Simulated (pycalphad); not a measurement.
An equivalent pycalphad script:

```python
from pycalphad import Database, equilibrium, calculate, variables as v
import numpy as np
db = Database('COST507.tdb')
comps = ['TI', 'SI', 'VA']
phases = ['BCC_A2', 'DIAMOND_A4', 'HCP_A3', 'LIQUID', 'SI2TI', 'SI3TI5', 'SI4TI5', 'SITI', 'SITI3']
eq = equilibrium(db, comps, phases, {v.X('SI'): 0.875, v.T: np.arange(2600, 499, -75), v.P: 101325, v.N: 1}, output=['HM', 'SM'])
```

CALPHAD calculation (pycalphad, COST 507 light-alloy database (1999)), 1 atm. The database dates from 1999; later assessments differ in places, in temperatures and in the compounds included. Amounts are mole fractions of atoms. Diffusion is slow at the low end, where real alloys seldom reach equilibrium.

Results at three of the temperatures:

```
T = 2450.00 K, P = 101325 Pa, N = 1 mol of atoms
G = -170031 J/mol, H = 84549 J/mol, S = 103.91 J/(mol K)  (SER reference)
chemical potentials (J/mol): Ti -352844, Si -143915
phase             fraction      x(Ti)      x(Si)
LIQUID              1.0000     0.1250     0.8750
```

```
T = 1700.00 K, P = 101325 Pa, N = 1 mol of atoms
G = -95905 J/mol, H = 62387 J/mol, S = 93.11 J/(mol K)  (SER reference)
chemical potentials (J/mol): Ti -275497, Si -70249
phase             fraction      x(Ti)      x(Si)
LIQUID              1.0000     0.1250     0.8750
```

```
T = 725.00 K, P = 101325 Pa, N = 1 mol of atoms
G = -41127 J/mol, H = -11734 J/mol, S = 40.54 J/(mol K)  (SER reference)
chemical potentials (J/mol): Ti -199868, Si -18450
phase             fraction      x(Ti)      x(Si)
DIAMOND_A4          0.6250      1e-14     1.0000
SI2TI               0.3750     0.3333     0.6667
```

Changes of the phase set, refined by bisection:

```tsv
T (K)	phases above	phases below
1660.1	liquid	diamond (Si) + liquid
1604.3	diamond (Si) + liquid	diamond (Si) + SI2TI
```

Database names, with the compositions (at.%) that they take in these runs: SI2TI: Si 67 Ti 33. DIAMOND_A4 is diamond (Si).
